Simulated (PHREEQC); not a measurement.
PHREEQC input (ion-association model, phreeqc.dat):

```
SOLUTION 1
  temp 55
  units mmol/kgw
  pH 7 charge
  S(-2) 7.6
  Na 25.2
END
```

Output:

```
Initial solution 1.

-----------------------------Solution composition------------------------------

	Elements           Molality       Moles

	Na                2.520e-02   2.520e-02
	S(-2)             7.600e-03   7.600e-03

----------------------------Description of solution----------------------------

                                       pH  =  11.270      Charge balance
                                       pe  =   4.000
    Specific Conductance (µS/cm,  55°C)  = 7887
                        Density (g/cm³)  =   0.98671
                               Volume (L)  =   1.01459
                        Activity of water  =   0.999
                 Ionic strength (mol/kgw)  =   2.663e-02
                       Mass of water (kg)  =   1.000e+00
                 Total alkalinity (eq/kg)  =   2.520e-02
                       Temperature (°C)  =  55.00
                  Electrical balance (eq)  =   1.626e-11
 Percent error, 100*(Cat-|An|)/(Cat+|An|)  =   0.00
                               Iterations  =   8
                                  Total H  = 1.110348e+02
                                  Total O  = 5.552238e+01

----------------------------Distribution of species----------------------------

                                               Log       Log       Log    mole V
   Species          Molality    Activity  Molality  Activity     Gamma  cm³/mol

   OH-             1.617e-02   1.363e-02    -1.791    -1.865    -0.074     -3.67
   H+              6.148e-12   5.365e-12   -11.211   -11.270    -0.059      0.00
   H2O             5.551e+01   9.992e-01     1.744    -0.000     0.000     18.28
H(0)          3.087e-34
   H2              1.544e-34   1.553e-34   -33.811   -33.809     0.003     28.58
Na            2.520e-02
   Na+             2.520e-02   2.145e-02    -1.599    -1.669    -0.070     -0.21
   NaOH            2.906e-14   2.924e-14   -13.537   -13.534     0.003     (0)
O(0)          2.147e-16
   O2              1.073e-16   1.080e-16   -15.969   -15.967     0.003     32.16
S(-2)         7.600e-03
   HS-             6.166e-03   5.200e-03    -2.210    -2.284    -0.074     21.29
   S-2             1.434e-03   7.573e-04    -2.844    -3.121    -0.277     (0)
   H2S             1.244e-07   1.252e-07    -6.905    -6.902     0.003     37.25

------------------------------Saturation indices-------------------------------

  Phase               SI** log IAP   log K(328 K,   1 atm)

  H2(g)           -30.67    -33.81   -3.14  H2
  H2O(g)           -0.81     -0.00    0.81  H2O
  H2S(g)           -5.61    -13.55   -7.94  H2S
  O2(g)           -12.92    -15.97   -3.05  O2
  Sulfur           19.39     23.64    4.25  S

**For a gas, SI = log10(fugacity). Fugacity = pressure * phi / 1 atm.
  For ideal gases, phi = 1.
```

No solid was allowed to form. Species that the database lacks are ignored. Constants without temperature data keep their 25 °C values here. The database's pK near 12.9 for HS-/S-2 is now thought far too low, so its S-2 is overstated. Rows of some solids may be left out of the saturation table. The pe isn't typed and stays at its default of 4, so the indices of metals, sulfur and redox gases mean little. Solids whose constants lack an enthalpy keep their 25 °C log K in the table.
